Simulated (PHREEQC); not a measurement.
PHREEQC input (ion-association model, phreeqc.dat):

```
SOLUTION 1
  temp 15
  units mmol/kgw
  pH 7 charge
  F 34.137
  Na 0.057
  Si 0.18
  N(-3) 0.36
END
```

Output (species under 1e-08 mol/kgw left out):

```
Initial solution 1.

-----------------------------Solution composition------------------------------

	Elements           Molality       Moles

	F                 3.414e-02   3.414e-02
	N(-3)             3.600e-04   3.600e-04
	Na                5.700e-05   5.700e-05
	Si                1.800e-04   1.800e-04

----------------------------Description of solution----------------------------

                                       pH  =   2.312      Charge balance
                                       pe  =   4.000
    Specific Conductance (µS/cm,  15°C)  = 1575
                        Density (g/cm³)  =   0.99945
                               Volume (L)  =   1.00125
                        Activity of water  =   0.999
                 Ionic strength (mol/kgw)  =   5.837e-03
                       Mass of water (kg)  =   1.000e+00
                 Total alkalinity (eq/kg)  =  -3.372e-02
                       Temperature (°C)  =  15.00
                  Electrical balance (eq)  =  -4.554e-18
 Percent error, 100*(Cat-|An|)/(Cat+|An|)  =  -0.00
                               Iterations  =  12
                                  Total H  = 1.110469e+02
                                  Total O  = 5.550622e+01

----------------------------Distribution of species----------------------------

                                               Log       Log       Log    mole V
   Species          Molality    Activity  Molality  Activity     Gamma  cm³/mol

   H+              5.241e-03   4.876e-03    -2.281    -2.312    -0.031      0.00
   H2O             5.551e+01   9.993e-01     1.744    -0.000     0.000     18.03
F             3.414e-02
   HF              2.730e-02   2.733e-02    -1.564    -1.563     0.001     11.97
   F-              4.835e-03   4.458e-03    -2.316    -2.351    -0.035     -1.47
   HF2-            4.627e-04   4.271e-04    -3.335    -3.369    -0.035     21.53
   SiF6-2          1.800e-04   1.315e-04    -3.745    -3.881    -0.136     41.93
   NaF             1.346e-07   1.348e-07    -6.871    -6.870     0.001      6.83
N(-3)         3.600e-04
   NH4+            3.600e-04   3.313e-04    -3.444    -3.480    -0.036     17.61
Na            5.700e-05
   Na+             5.687e-05   5.255e-05    -4.245    -4.279    -0.034     -2.03
   NaF             1.346e-07   1.348e-07    -6.871    -6.870     0.001      6.83
Si            1.800e-04
   SiF6-2          1.800e-04   1.315e-04    -3.745    -3.881    -0.136     41.93

------------------------------Saturation indices-------------------------------

  Phase               SI** log IAP   log K(288 K,   1 atm)

  Chalcedony       -7.45    -11.12   -3.67  SiO2
  H2(g)           -12.66    -15.73   -3.07  H2
  H2O(g)           -1.77     -0.00    1.77  H2O
  NH3(g)          -12.74    -10.73    2.01  NH3
  O2(g)           -61.45    -64.26   -2.81  O2
  Quartz           -6.99    -11.12   -4.13  SiO2
  SiO2(a)          -8.33    -11.12   -2.80  SiO2

**For a gas, SI = log10(fugacity). Fugacity = pressure * phi / 1 atm.
  For ideal gases, phi = 1.
```

This is a speciation only: nothing precipitates in the calculation. SiF6-2 is the database's only silicon fluoride. Rows of some solids may be left out of the saturation table. The pe isn't typed and stays at its default of 4, so the indices of metals, sulfur and redox gases mean little. The printed conductance leaves out ions that have no diffusion coefficient in the database. Solids whose constants lack an enthalpy keep their 25 °C log K in the table.
